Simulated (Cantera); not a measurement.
Feed: 1 mol CH3OH, 0.024 mol NH3, equilibrated at 17.0 bar.

Cantera equilibrium calculation (NASA polynomials, part measured and part estimated; ideal gas, pure solids and liquids). Candidate condensed phases: C, C6H6, C7H8, C8H18, H2O; 136 gas species. Equilibrium is a limit: real reactors are often held back by kinetics, nucleation or transport.

x: gas mole fraction; n: condensed amount in mol.

```tsv
T (°C)	x H2	x H2O	x CH4	x CO	x CO2	x N2	x NH3	n C(graphite)
477	0.0840	0.422	0.383	0.00325	0.0999	0.00741	0.000182	0.222
527	0.126	0.394	0.361	0.00788	0.104	0.00722	0.000193	0.224
577	0.177	0.361	0.332	0.0170	0.106	0.00698	0.000196	0.230
627	0.236	0.323	0.296	0.0332	0.105	0.00669	0.000193	0.233
677	0.300	0.280	0.256	0.0589	0.0987	0.00635	0.000183	0.229
727	0.363	0.233	0.214	0.0954	0.0877	0.00596	___	0.211
777	0.423	0.184	0.174	0.141	0.0722	0.00556	___	0.175
827	0.475	0.137	0.138	0.190	0.0543	0.00517	___	0.124
877	0.518	0.0973	0.107	0.236	0.0372	0.00483	___	0.0679
```

Task: Complete the blanks.

Result: 
- 727, x NH3: 0.000167
- 777, x NH3: 0.000148
- 827, x NH3: 0.000127
- 877, x NH3: 0.000107
